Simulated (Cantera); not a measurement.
Mixture: C2H4 : O2 : N2 = 1 : 2 : 7.52 (molar parts), equivalence ratio 1.5, at 0.701 atm, adiabatic and at constant volume. Ignition delay is the time to a rise of 400 K.

Model: GRI-Mech 3.0 (53 species, 325 reactions), integrated in Cantera. GRI-Mech 3.0 was tuned for natural gas; its chemistry of ethylene as a main component is partial and can be far from experiment.

### Question
Predict: delay at 1125 K; delay at 1225 K; delay at 1325 K; delay at 1425 K; apparent activation energy between 1375 and 1475 K.

### Answer
| Property | Value |
|---|---|
| delay at 1125 K | 3.50 ms |
| delay at 1225 K | 0.304 ms |
| delay at 1325 K | 99.8 µs |
| delay at 1425 K | 53.0 µs |
| apparent activation energy between 1375 and 1475 K | 89 kJ/mol |
